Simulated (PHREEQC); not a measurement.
PHREEQC input (ion-association model, wateq4f.dat):

```
SOLUTION_MASTER_SPECIES
  Tma  Tma+  0  Tma  74.145  # tetramethylammonium, taken as a free cation
SOLUTION_SPECIES
  Tma+ = Tma+
    -log_k 0
    -gamma 4.0 0
SOLUTION 1
  temp 60
  units mmol/kgw
  pH 7 charge
  F 18
  Tma 18
  Cl 0.034
END
```

Output (species under 1e-10 mol/kgw left out):

```
Initial solution 1.

-----------------------------Solution composition------------------------------

	Elements           Molality       Moles

	Cl                3.400e-05   3.400e-05
	F                 1.800e-02   1.800e-02
	Tma               1.800e-02   1.800e-02

----------------------------Description of solution----------------------------

                                       pH  =   6.166      Charge balance
                                       pe  =   4.000
                        Activity of water  =   0.999
                 Ionic strength (mol/kgw)  =   1.800e-02
                       Mass of water (kg)  =   1.000e+00
                 Total alkalinity (eq/kg)  =  -3.400e-05
                       Temperature (°C)  =  60.00
                  Electrical balance (eq)  =  -4.758e-14
 Percent error, 100*(Cat-|An|)/(Cat+|An|)  =  -0.00
                               Iterations  =   7
                                  Total H  = 1.110125e+02
                                  Total O  = 5.550622e+01

----------------------------Distribution of species----------------------------

                                               Log       Log       Log    mole V
   Species          Molality    Activity  Molality  Activity     Gamma  cm³/mol

   H+              7.689e-07   6.819e-07    -6.114    -6.166    -0.052      0.00
   OH-             1.574e-07   1.360e-07    -6.803    -6.866    -0.063     (0)
   H2O             5.551e+01   9.994e-01     1.744    -0.000     0.000     18.32
Cl            3.400e-05
   Cl-             3.400e-05   2.941e-05    -4.469    -4.532    -0.063     (0)
F             1.800e-02
   F-              1.796e-02   1.553e-02    -1.746    -1.809    -0.063     (0)
   HF              3.093e-05   3.106e-05    -4.510    -4.508     0.002     (0)
   HF2-            2.452e-06   2.120e-06    -5.610    -5.674    -0.063     (0)
   H2F2            6.544e-10   6.571e-10    -9.184    -9.182     0.002     (0)
Tma           1.800e-02
   Tma+            1.800e-02   1.560e-02    -1.745    -1.807    -0.062     (0)

------------------------------Saturation indices-------------------------------

  Phase               SI** log IAP   log K(333 K,   1 atm)

  H2(g)           -20.33    -23.62   -3.29  H2
  H2O(g)           -0.70     -0.00    0.70  H2O
  O2(g)           -31.97    -35.04   -3.06  O2

**For a gas, SI = log10(fugacity). Fugacity = pressure * phi / 1 atm.
  For ideal gases, phi = 1.
```

Precipitation was switched off in this run. Complexes and solids missing from the database can't appear. (CH3)4N+ isn't in the database: it is added as a free cation with an ion size of 4 Å. Constants without temperature data keep their 25 °C values here. Rows of some solids may be left out of the saturation table. The pe isn't typed and stays at its default of 4, so the indices of metals, sulfur and redox gases mean little. Solids whose constants lack an enthalpy keep their 25 °C log K in the table.
